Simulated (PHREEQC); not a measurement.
Dissolve 1.8 mol/kgw KCl and 0.22 mol/kgw H3BO3 at 20 °C. Closed to the air; pH follows from the charge balance.

All values are PHREEQC results (Pitzer model, pitzer.dat), not measurements.

```
quantity                        before    after
-----------------------------  -------  -------
pH                                4.54     5.42
B3O3(OH)4- (mol/kgw)           2.03e-5  1.19e-7
B(OH)4- (mol/kgw)              8.56e-6  4.73e-6
SI of Boric_acid,s (B(OH)3)      -0.70    -1.64
SI of KB5O8:4H2O (KB5O8:4H2O)    -3.72    -8.45
```

Task: Which change was made?
(A) KCl from 1.8 to 1.62 mol/kgw
(B) H3BO3 from 0.22 to 0.198 mol/kgw
(C) diluted 10-fold with water
(D) KCl replaced by KBr at the same molality

Result: C, diluted 10-fold with water

Precipitation was switched off in this run. In brines, pH and single-ion activities rest on the MacInnes convention.
